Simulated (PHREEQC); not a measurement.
PHREEQC input (ion-association model, wateq4f.dat):

```
SOLUTION 1
  temp 25
  units mol/kgw
  pH 7 charge
  F 0.8478
  Si 0.14
  B 0.031
END
```

Output (species under 1e-08 mol/kgw left out):

```
Initial solution 1.

-----------------------------Solution composition------------------------------

	Elements           Molality       Moles

	B                 3.100e-02   3.100e-02
	F                 8.478e-01   8.478e-01
	Si                1.400e-01   1.400e-01

----------------------------Description of solution----------------------------

                                       pH  =   0.677      Charge balance
                                       pe  =   4.000
                        Activity of water  =   0.992
                 Ionic strength (mol/kgw)  =   3.982e-01
                       Mass of water (kg)  =   1.000e+00
                 Total alkalinity (eq/kg)  =  -8.478e-01
                       Temperature (°C)  =  25.00
                  Electrical balance (eq)  =  -5.531e-10
 Percent error, 100*(Cat-|An|)/(Cat+|An|)  =  -0.00
                               Iterations  =  10
                                  Total H  = 1.113807e+02
                                  Total O  = 5.559295e+01

----------------------------Distribution of species----------------------------

                                               Log       Log       Log    mole V
   Species          Molality    Activity  Molality  Activity     Gamma  cm³/mol

   H+              2.728e-01   2.106e-01    -0.564    -0.677    -0.112      0.00
   H2O             5.551e+01   9.923e-01     1.744    -0.003     0.000     18.07
B             3.100e-02
   BF4-            2.095e-02   1.286e-02    -1.679    -1.891    -0.212     (0)
   H3BO3           9.095e-03   9.969e-03    -2.041    -2.001     0.040     (0)
   BF3OH-          8.352e-04   5.126e-04    -3.078    -3.290    -0.212     (0)
   BF2(OH)2-       1.237e-04   7.594e-05    -3.908    -4.120    -0.212     (0)
   BF(OH)3-        1.875e-07   1.151e-07    -6.727    -6.939    -0.212     (0)
F             8.478e-01
   SiF6-2          1.254e-01   2.925e-02    -0.902    -1.534    -0.632     (0)
   BF4-            2.095e-02   1.286e-02    -1.679    -1.891    -0.212     (0)
   HF              8.359e-03   9.162e-03    -2.078    -2.038     0.040     (0)
   BF3OH-          8.352e-04   5.126e-04    -3.078    -3.290    -0.212     (0)
   H2F2            1.996e-04   2.188e-04    -3.700    -3.660     0.040     (0)
   BF2(OH)2-       1.237e-04   7.594e-05    -3.908    -4.120    -0.212     (0)
   F-              4.457e-05   2.901e-05    -4.351    -4.538    -0.187     (0)
   HF2-            1.567e-06   1.020e-06    -5.805    -5.992    -0.187     (0)
   BF(OH)3-        1.875e-07   1.151e-07    -6.727    -6.939    -0.212     (0)
Si            1.400e-01
   SiF6-2          1.254e-01   2.925e-02    -0.902    -1.534    -0.632     (0)
   H4SiO4          1.459e-02   1.599e-02    -1.836    -1.796     0.040     (0)

------------------------------Saturation indices-------------------------------

  Phase               SI** log IAP   log K(298 K,   1 atm)

  Chalcedony        1.76     -1.79   -3.55  SiO2
  Cristobalite      1.80     -1.79   -3.59  SiO2
  H2(g)            -9.35    -12.50   -3.15  H2
  H2O(g)           -1.51     -0.00    1.51  H2O
  O2(g)           -64.49    -67.38   -2.89  O2
  Quartz            2.19     -1.79   -3.98  SiO2
  Silicagel         1.23     -1.79   -3.02  SiO2
  SiO2(a)           0.92     -1.79   -2.71  SiO2

**For a gas, SI = log10(fugacity). Fugacity = pressure * phi / 1 atm.
  For ideal gases, phi = 1.
```

This is a speciation only: nothing precipitates in the calculation. Saturation is exceeded, for instance for SiO2(a), Quartz (slow to form); the values hold only as long as no solid forms. SiF6-2 is the database's only silicon fluoride. Real BF4- forms and hydrolyses slowly; the run takes it at equilibrium. Rows of some solids may be left out of the saturation table. The pe isn't typed and stays at its default of 4, so the indices of metals, sulfur and redox gases mean little.
